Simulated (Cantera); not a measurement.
Charge: 1 mol Si3N4, a varied amount of N2O, 530 mol N2, at 0.300 Pa.

These are equilibrium values from Cantera (NASA tables, ideal gas, pure condensed phases), not measurements of a reactor. Candidate condensed phases: Si, SiO2, Si2N2O, Si3N4; 16 gas species. Mutual solubility and eutectic melting of coexisting phases are not modelled. The tables hold silica as quartz up to 1696 K and as liquid above; real silica turns to tridymite and cristobalite and melts near 1996 K. The numbers say what is thermodynamically allowed, not how fast it happens.

### Question
What condenses at these points (T in K, n(N2O) in mol): (1123, 0.43); (1473, 0.43); (1423, 2); (973, 1.5); (1173, 3); (973, 3.5); (1323, 0.43); (1573, 3.5)?

### Answer
```
T (K)  n(N2O) in mol  condensed phases  Si condensed (%)
-----  -------------  ----------------  ----------------
1123            0.43    Si2N2O + Si3N4             100.0
1473            0.43                Si              52.8
1423               2                Si              24.1
973              1.5            Si2N2O             100.0
1173               3     SiO2 + Si2N2O              88.4
973              3.5     SiO2 + Si2N2O             100.0
1323            0.43             Si3N4              85.4
1573             3.5              SiO2              15.9
```
